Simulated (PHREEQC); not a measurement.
PHREEQC input (ion-association model, phreeqc.dat):

```
SOLUTION 1
  temp 25
  units mmol/kgw
  pH 7 charge
  F 41.2
  N(-3) 1
  Si 4.2
  S(6) 16
END
```

Output (species under 1e-08 mol/kgw left out):

```
Initial solution 1.

-----------------------------Solution composition------------------------------

	Elements           Molality       Moles

	F                 4.120e-02   4.120e-02
	N(-3)             1.000e-03   1.000e-03
	S(6)              1.600e-02   1.600e-02
	Si                4.200e-03   4.200e-03

----------------------------Description of solution----------------------------

                                       pH  =   1.583      Charge balance
                                       pe  =   4.000
    Specific Conductance (µS/cm,  25°C)  = 10634
                        Density (g/cm³)  =   0.99867
                               Volume (L)  =   1.00384
                        Activity of water  =   0.999
                 Ionic strength (mol/kgw)  =   4.197e-02
                       Mass of water (kg)  =   1.000e+00
                 Total alkalinity (eq/kg)  =  -7.220e-02
                       Temperature (°C)  =  25.00
                  Electrical balance (eq)  =  -4.994e-15
 Percent error, 100*(Cat-|An|)/(Cat+|An|)  =  -0.00
                               Iterations  =  11
                                  Total H  = 1.110718e+02
                                  Total O  = 5.557022e+01

----------------------------Distribution of species----------------------------

                                               Log       Log       Log    mole V
   Species          Molality    Activity  Molality  Activity     Gamma  cm³/mol

   H+              3.038e-02   2.615e-02    -1.517    -1.583    -0.065      0.00
   H2O             5.551e+01   9.989e-01     1.744    -0.000     0.000     18.07
F             4.120e-02
   HF              1.546e-02   1.561e-02    -1.811    -1.807     0.004     12.50
   SiF6-2          4.199e-03   2.044e-03    -2.377    -2.690    -0.313     43.23
   F-              4.837e-04   3.981e-04    -3.315    -3.400    -0.085     -1.15
   HF2-            2.869e-05   2.385e-05    -4.542    -4.623    -0.080     22.22
N(-3)         1.000e-03
   NH4+            9.622e-04   7.831e-04    -3.017    -3.106    -0.089     18.10
   NH4SO4-         3.783e-05   3.144e-05    -4.422    -4.502    -0.080     37.88
S(6)          1.600e-02
   HSO4-           9.534e-03   7.924e-03    -2.021    -2.101    -0.080     40.44
   SO4-2           6.428e-03   3.117e-03    -2.192    -2.506    -0.314     15.17
   NH4SO4-         3.783e-05   3.144e-05    -4.422    -4.502    -0.080     37.88
Si            4.200e-03
   SiF6-2          4.199e-03   2.044e-03    -2.377    -2.690    -0.313     43.23
   H4SiO4          7.150e-07   7.220e-07    -6.146    -6.141     0.004     52.08

------------------------------Saturation indices-------------------------------

  Phase               SI** log IAP   log K(298 K,   1 atm)

  Chalcedony       -2.59     -6.14   -3.55  SiO2
  H2(g)           -11.21    -14.32   -3.10  H2
  H2O(g)           -1.50     -0.00    1.50  H2O
  NH3(g)          -12.56    -10.77    1.80  NH3
  O2(g)           -60.86    -63.75   -2.89  O2
  Quartz           -2.16     -6.14   -3.98  SiO2
  SiO2(a)          -3.43     -6.14   -2.71  SiO2

**For a gas, SI = log10(fugacity). Fugacity = pressure * phi / 1 atm.
  For ideal gases, phi = 1.
```

This is a speciation only: nothing precipitates in the calculation. SiF6-2 is the database's only silicon fluoride. Rows of some solids may be left out of the saturation table. The pe isn't typed and stays at its default of 4, so the indices of metals, sulfur and redox gases mean little. The printed conductance leaves out ions that have no diffusion coefficient in the database.
